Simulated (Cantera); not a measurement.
What does this Cantera script print?

```python
import numpy as np
import cantera as ct

gas_names = """
    O3
""".split()
cond_names = """
    Li(cr) Li(L) Li2O(s) Li2O(L)
""".split()


# ... load() reads the species with a 1 bar reference pressure and builds the phases ...
species = {s.name: s for s in load("nasa_gas.yaml", gas_names) + load("nasa_condensed.yaml", cond_names)}
# Each term lists the table entries of one substance; the one whose range holds T is used.
reactions = {
    '6 Li + O3(g) = 3 Li2O':
        [(-6, ['Li(cr)', 'Li(L)']), (-1, ['O3']), (3, ['Li2O(s)', 'Li2O(L)'])],
}


def pick(names, T):
    return next(species[n] for n in names if species[n].thermo.min_temp <= T <= species[n].thermo.max_temp)


results = []
for label, terms in reactions.items():
    print(label)
    print("     T/K   dH/kJ  dS/(J/K)   dG/kJ   log10 K")
    for T in [300, 1700, 1750, 1800, 1850, 1900]:
        used = [(nu, pick(names, T)) for nu, names in terms]
        dH = sum(nu * s.thermo.h(T) for nu, s in used) / 1e6
        dS = sum(nu * s.thermo.s(T) for nu, s in used) / 1e3
        dG = dH - T * dS / 1e3
        logK = -dG * 1e6 / (ct.gas_constant * T * np.log(10))
        results.append((label, T, dH, dS, dG, logK, [s.name for _, s in used]))
        print(f"{T:8g} {dH:8.1f} {dS:8.1f} {dG:8.1f} {logK:8.2f}")
```

Result:

```
6 Li + O3(g) = 3 Li2O
     T/K   dH/kJ  dS/(J/K)   dG/kJ   log10 K
     300  -1937.9   -300.1  -1847.9   321.75
    1700  -1921.3   -321.9  -1374.2    42.22
    1750  -1918.7   -320.3  -1358.1    40.54
    1800  -1916.0   -318.8  -1342.2    38.95
    1850  -1737.7   -222.0  -1326.9    37.46
    1900  -1735.1   -220.7  -1315.9    36.17
```

Source: NASA polynomial tables (part measured, part estimated), evaluated in Cantera. Condensed species are held in their standard states even where they would react or evaporate.
